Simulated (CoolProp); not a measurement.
A single-stage vapour-compression cycle with the fluid: evaporating at 270.15 K (dew point), condensing at 333.15 K (bubble point), superheat 0 K, subcooling 0 K, compressor efficiency 0.9, no pressure losses. The same conditions are run with several fluids, on thermodynamics alone (safety and materials aside).

Computed with CoolProp (reference Helmholtz-energy equation of state of each fluid (C3F8 (R218): Lemmon 2006; R1234yf: Lemmon 2022; the fluoroketone C6F12O (FK-5-1-12): McLinden 2015; dimethyl ether: Wu 2011; isobutene: Lemmon 2005; ammonia: Gao 2020)).

Q: Rank C3F8 (R218), R1234yf, the fluoroketone C6F12O (FK-5-1-12), dimethyl ether, isobutene, ammonia by cooling COP, highest first.

A: ammonia (2.95), dimethyl ether (2.87), isobutene (2.81), R1234yf (2.23), the fluoroketone C6F12O (FK-5-1-12) (1.78), C3F8 (R218) (0.887)

```
fluid                                pressure ratio  discharge temperature (K)  refrigerating effect (kJ/kg)  volumetric capacity (kJ/m³)
-----------------------------------  --------------  -------------------------  ----------------------------  ---------------------------
C3F8 (R218)                                    5.41                      333.1                          14.7                          530
R1234yf                                        5.76                      333.1                          75.8                         1210
the fluoroketone C6F12O (FK-5-1-12)            13.7                      333.1                          32.6                         49.3
dimethyl ether                                 6.04                      353.4                           283                         1490
isobutene                                      6.61                      335.6                           236                          731
ammonia                                        6.82                      429.5                           967                         3000
```

The compression ends wet for: C3F8 (R218); R1234yf; the fluoroketone C6F12O (FK-5-1-12).
